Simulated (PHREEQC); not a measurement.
A solution holds 0.016 mol/kgw HNO3, 0.00014 mol/kgw CaCl2 and 0.0012 mol/kgw MgCl2, at 40 °C. Closed to the air; pH follows from the charge balance.

The numbers come from PHREEQC with the ion-association model, wateq4f.dat.

```tsv
quantity	before	after
pH	1.85	1.56
SI of Brucite (Mg(OH)2)	-15.35	-15.98
```

Name the change that produced these shifts.
A) CaCl2 from 0.00014 to 0.00028 mol/kgw
B) HNO3 from 0.016 to 0.032 mol/kgw
C) CaCl2 replaced by MnCl2 at the same molality
D) 0.001 mol/kgw KCl added
E) diluted 2-fold with water

B, HNO3 from 0.016 to 0.032 mol/kgw

Precipitation was switched off in this run. Away from 25 °C the constants follow the database's enthalpies or fits; those with neither stay at their 25 °C values.
